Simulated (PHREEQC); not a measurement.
## Hard or scaling water

Consider water at 75 °C and 10 atm with 0.13 mol/kgw CaCl2, 6.8e-05 mol/kgw Na2SO4 and 0.00057 mol/kgw NaCl. Closed to the air; pH follows from the charge balance.

Model: ion-association model, phreeqc.dat, run in PHREEQC.

Task: Give the saturation index SI = log(IAP/K) of Halite (NaCl), Gypsum (CaSO4:2H2O), before anything precipitates. Which could form?

Result: Halite -5.69; Gypsum -2.05. All of them are undersaturated.

Constants without temperature data keep their 25 °C values here.

A positive SI says that a solid can form, not how fast.
